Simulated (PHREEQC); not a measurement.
0.058 g of hydrous ferric oxide (600 m²/g; 0.2 weak and 0.005 strong sites per Fe, Dzombak-Morel constants, diffuse double layer) in 1 kg of water with 0.01 mol/kgw of an inert sodium salt and 7.3e-05 mol/kgw NiCl2, at 25 °C; the pH is set by adding NaOH or the inert anion's acid. Oxygen alone is held at its pressure in air (log pO2 = -0.68). CO2 from the air is kept out. Nothing may precipitate in this run.

Base run: PHREEQC, ion-association model, wateq4f.dat. Each further column changes one thing. The table gives surface charge σ (C/m²).

| pH | base | background salt from 0.01 to 0.001 mol/kgw | oxide from 0.058 to 0.29 g/kgw | 1.4e-05 mol/kgw NaAsO2 added |
|---|---|---|---|---|
| 3 | 0.325 | 0.258 | 0.326 | 0.304 |
| 4 | 0.217 | 0.124 | 0.218 | 0.205 |
| 4.5 | 0.161 | ? | 0.162 | 0.154 |
| 5.5 | 0.077 | 0.034 | 0.078 | 0.075 |
| 6.5 | 0.032 | 0.013 | 0.032 | 0.032 |
| 7.5 | 0.016 | ? | 0.011 | 0.016 |
| 8 | 0.014 | ? | 0.004 | 0.014 |
| 9 | 0.009 | ? | -0.009 | 0.010 |

Question: Fill in the missing entries.

Answer: 
- 4.5, background salt from 0.01 to 0.001 mol/kgw: 0.083
- 7.5, background salt from 0.01 to 0.001 mol/kgw: 0.006
- 8, background salt from 0.01 to 0.001 mol/kgw: 0.005
- 9, background salt from 0.01 to 0.001 mol/kgw: 0.003

In at least one series the solution becomes supersaturated in solids that the run did not let form, among them Ni(OH)2. The oxide is taken as insoluble; below pH 4 it would dissolve.
